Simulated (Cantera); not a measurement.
Charge: 1 mol Fe, 12 mol NH3, 17 mol CO, 0.16 mol H2S, held at 1650 K and 0.00133 bar.

Method: chemical equilibrium by Gibbs-energy minimisation in Cantera with the NASA 1993 tables (ideal gas, pure condensed phases). Candidate condensed phases: C, C6H6, C7H8, C8H18, Fe, Fe(CO)5, FeO, Fe(OH)2, Fe(OH)3, FeS, FeSO4, FeS2, Fe2O3, Fe2(SO4)3, Fe3O4, H2O, H2SO4, S; 154 gas species. The numbers say what is thermodynamically allowed, not how fast it happens.

Base state: H2 0.437, CO 0.411, N2 0.145, Fe 0.00203, H 0.00165, S2 0.00103, H2S 0.000959, SH 0.000589 (mole fractions); condensed: Fe(γ).

What changes in the equilibrium state with this change: pressure from 0.00133 bar to 0.200 bar?


```
species       before     after
----------  --------  --------
H2             0.437     0.437
CO             0.411     0.413
N2             0.145     0.146
H2S         0.000959   0.00331
Fe           0.00203   1.35e-5
H            0.00165  0.000134
S           0.000174   3.99e-6
HCN          2.82e-6  0.000105
S2           0.00103   8.12e-5
CO2          1.11e-5   4.51e-5
H2O          3.80e-5  0.000154
Fe(γ), mol     0.916     0.999
```
